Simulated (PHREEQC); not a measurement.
## Hard or scaling water

A solution holds 0.0081 mol/kgw SrCl2, 0.081 mol/kgw Na2SO4 and 0.011 mol/kgw MgSO4, at 25 °C. Closed to the air; pH follows from the charge balance.

Model: ion-association model, phreeqc.dat, run in PHREEQC.

```json
{
  "ionic_strength": "0.242 mol/kgw",
  "specific_conductance": "14000 µS/cm",
  "density": "1.010 g/cm³"
}
```

```json
[
 {"species": "Na+", "molality": "0.148", "activity": "0.110", "log γ": "-0.131"},
 {"species": "SO4-2", "molality": "0.0678", "activity": "0.0185", "log γ": "-0.565"},
 {"species": "Cl-", "molality": "0.0162", "activity": "0.0114", "log γ": "-0.154"},
 {"species": "NaSO4-", "molality": "0.0138", "activity": "0.0101", "log γ": "-0.134"},
 {"species": "MgSO4", "molality": "0.00631", "activity": "0.00667", "log γ": "0.024"},
 {"species": "Mg+2", "molality": "0.00469", "activity": "0.00154", "log γ": "-0.483"},
 {"species": "SrSO4", "molality": "0.00414", "activity": "0.00438", "log γ": "0.024"},
 {"species": "Sr+2", "molality": "0.00396", "activity": "0.00121", "log γ": "-0.513"},
 {"species": "OH-", "molality": "1.89e-7", "activity": "1.30e-7", "log γ": "-0.160"},
 {"species": "HSO4-", "molality": "1.88e-7", "activity": "1.39e-7", "log γ": "-0.131"},
 {"species": "H+", "molality": "9.78e-8", "activity": "7.73e-8", "log γ": "-0.102"},
 {"species": "MgOH+", "molality": "9.56e-8", "activity": "7.21e-8", "log γ": "-0.122"},
 {"species": "SrOH+", "molality": "1.11e-9", "activity": "8.03e-10", "log γ": "-0.139"}
]
```

This is a speciation only: nothing precipitates in the calculation. The solution is supersaturated, for example in Celestite, so a real one may precipitate; this is no full list.
